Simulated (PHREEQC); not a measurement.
Part of a PHREEQC output (ion-association model, wateq4f.dat) (species under 1e-09 mol/kgw left out):

```
Initial solution 1.

-----------------------------Solution composition------------------------------

	Elements           Molality       Moles

	B                 6.900e-04   6.900e-04
	Cl                6.000e-03   6.000e-03
	Cu(2)             3.000e-03   3.000e-03

----------------------------Description of solution----------------------------

                                       pH  =   5.039      Charge balance
                                       pe  =   4.000
                        Activity of water  =   1.000
                 Ionic strength (mol/kgw)  =   8.928e-03
                       Mass of water (kg)  =   1.000e+00
                 Total alkalinity (eq/kg)  =   2.211e-16
                       Temperature (°C)  =  25.00
                  Electrical balance (eq)  =   4.343e-16
 Percent error, 100*(Cat-|An|)/(Cat+|An|)  =   0.00
                               Iterations  =  10
                                  Total H  = 1.110145e+02
                                  Total O  = 5.550830e+01

----------------------------Distribution of species----------------------------

                                               Log       Log       Log    mole V
   Species          Molality    Activity  Molality  Activity     Gamma  cm³/mol

   H+              9.959e-06   9.132e-06    -5.002    -5.039    -0.038      0.00
   OH-             1.211e-09   1.096e-09    -8.917    -8.960    -0.043     (0)
   H2O             5.551e+01   9.998e-01     1.744    -0.000     0.000     18.07
B             6.900e-04
   H3BO3           6.900e-04   6.914e-04    -3.161    -3.160     0.001     (0)
   H2BO3-          4.829e-08   4.357e-08    -7.316    -7.361    -0.045     (0)
Cl            6.000e-03
   Cl-             5.967e-03   5.400e-03    -2.224    -2.268    -0.043     (0)
   CuCl+           3.264e-05   2.957e-05    -4.486    -4.529    -0.043     (0)
   CuCl2           8.560e-08   8.577e-08    -7.068    -7.067     0.001     (0)
Cu(2)         3.000e-03
   Cu+2            2.958e-03   2.035e-03    -2.529    -2.692    -0.163     (0)
   CuCl+           3.264e-05   2.957e-05    -4.486    -4.529    -0.043     (0)
   Cu2(OH)2+2      3.217e-06   2.172e-06    -5.493    -5.663    -0.171     (0)
   CuOH+           2.459e-06   2.228e-06    -5.609    -5.652    -0.043     (0)
   Cu(OH)2         5.086e-07   5.096e-07    -6.294    -6.293     0.001     (0)
   CuCl2           8.560e-08   8.577e-08    -7.068    -7.067     0.001     (0)

------------------------------Saturation indices-------------------------------

  Phase               SI** log IAP   log K(298 K,   1 atm)

  Atacamite         0.13      7.47    7.34  Cu2(OH)3Cl
  Cu(OH)2          -1.25      7.39    8.64  Cu(OH)2
  H2(g)           -18.08    -21.23   -3.15  H2
  H2O(g)           -1.51     -0.00    1.51  H2O
  Melanothallite  -10.96     -7.23    3.73  CuCl2
  O2(g)           -47.03    -49.92   -2.89  O2
  Tenorite         -0.23      7.39    7.62  CuO

**For a gas, SI = log10(fugacity). Fugacity = pressure * phi / 1 atm.
  For ideal gases, phi = 1.
```

What share of the Cu does its main species hold, and what mean charge does dissolved Cu carry?

Cu+2 holds 99 % of the Cu; over all its species the charge per Cu is 1.99.

Precipitation was switched off in this run. Saturation is exceeded, for instance for Atacamite; the values hold only as long as no solid forms. Rows of some solids may be left out of the saturation table. The pe isn't typed and stays at its default of 4, so the indices of metals, sulfur and redox gases mean little.
